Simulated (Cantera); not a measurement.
A perfectly stirred reactor is fed with 4.07 % C2H6, 26.4 % O2, 69.5 % N2, equivalence ratio 0.54, at 9.87 atm; it is adiabatic with a 725 K inlet, and is followed from long to short residence time, starting on the burning branch (τ in s: 0.36, 0.088, 0.022, 0.0052, 0.0013, 0.00031, 7.6e-05, 1.8e-05, 4.5e-06).

Cantera simulation using GRI-Mech 3.0 (53 species, 325 reactions); the numbers are that mechanism's predictions, not measurements.

x: mole fraction; the columns are a selection and need not sum to one.

```json
[
 {"τ (s)": "0.36", "T (K)": "2193", "x C2H6": "1.18e-8", "x O2": "0.115", "x OH": "0.00255", "x H2O": "0.118", "x N2O": "1.40e-6", "x CH2CO": "1.45e-8"},
 {"τ (s)": "0.088", "T (K)": "2198", "x C2H6": "(withheld)", "x O2": "0.117", "x OH": "0.00262", "x H2O": "0.118", "x N2O": "1.43e-6", "x CH2CO": "(withheld)"},
 {"τ (s)": "0.022", "T (K)": "2203", "x C2H6": "1.80e-7", "x O2": "0.118", "x OH": "0.00272", "x H2O": "0.118", "x N2O": "1.46e-6", "x CH2CO": "2.23e-7"},
 {"τ (s)": "0.0052", "T (K)": "2203", "x C2H6": "7.28e-7", "x O2": "0.119", "x OH": "0.00287", "x H2O": "0.118", "x N2O": "1.57e-6", "x CH2CO": "9.29e-7"},
 {"τ (s)": "0.0013", "T (K)": "2196", "x C2H6": "(withheld)", "x O2": "0.119", "x OH": "(withheld)", "x H2O": "0.117", "x N2O": "(withheld)", "x CH2CO": "(withheld)"},
 {"τ (s)": "0.00031", "T (K)": "2174", "x C2H6": "9.02e-6", "x O2": "0.120", "x OH": "0.00425", "x H2O": "0.116", "x N2O": "2.71e-6", "x CH2CO": "1.38e-5"},
 {"τ (s)": "7.6e-5", "T (K)": "2123", "x C2H6": "2.87e-5", "x O2": "0.121", "x OH": "0.00549", "x H2O": "0.114", "x N2O": "3.11e-6", "x CH2CO": "4.40e-5"},
 {"τ (s)": "1.8e-5", "T (K)": "2005", "x C2H6": "0.000117", "x O2": "0.128", "x OH": "0.00569", "x H2O": "0.111", "x N2O": "2.36e-6", "x CH2CO": "0.000145"},
 {"τ (s)": "4.5e-6", "T (K)": "725", "x C2H6": "0.0407", "x O2": "0.264", "x OH": "<1e-12", "x H2O": "<1e-12", "x N2O": "<1e-12", "x CH2CO": "<1e-12"}
]
```

**Question.** Complete the blanks.

**Answer.** 
- 0.088, x C2H6: 4.67e-8
- 0.088, x CH2CO: 5.75e-8
- 0.0013, x C2H6: 2.65e-6
- 0.0013, x OH: 0.00328
- 0.0013, x N2O: 1.94e-6
- 0.0013, x CH2CO: 3.64e-6
